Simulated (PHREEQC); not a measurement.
A solution holds 10 mmol/kgw KHCO3, 11 mmol/kgw Na2HPO4 and 0.065 mmol/kgw NiCl2, at 20 °C. Closed to the air; pH follows from the charge balance.

All values are PHREEQC results (ion-association model, wateq4f.dat), not measurements.

```json
{
 "pH": "8.53",
 "ionic_strength": "0.0422 mol/kgw",
 "total_alkalinity": "21.0 meq/kg"
}
```

```csv
species,molality,activity,log γ
Na+,0.0217,0.0181,-0.079
HPO4-2,0.0104,0.00508,-0.311
K+,0.00990,0.00817,-0.083
HCO3-,0.00951,0.00798,-0.076
H2PO4-,0.000297,0.000250,-0.076
CO3-2,0.000229,0.000113,-0.305
NaHPO4-,0.000213,0.000179,-0.076
Cl-,0.000130,0.000107,-0.083
KHPO4-,9.64e-5,8.09e-5,-0.076
NaHCO3,8.04e-5,8.12e-5,0.004
CO2,5.65e-5,5.71e-5,0.004
NiCO3,4.58e-5,4.62e-5,0.004
NaCO3-,3.52e-5,2.95e-5,-0.076
Ni(CO3)2-2,1.90e-5,9.11e-6,-0.319
PO4-3,3.49e-6,6.97e-7,-0.700
```

This is a speciation only: nothing precipitates in the calculation. Complexes and solids missing from the database can't appear. H3PO4, which wateq4f.dat lacks, is added to it with the constant of phreeqc.dat. The database has no phosphate complexes of Ni. The database's nickel carbonate constants are estimates that later reviews lower a good deal.
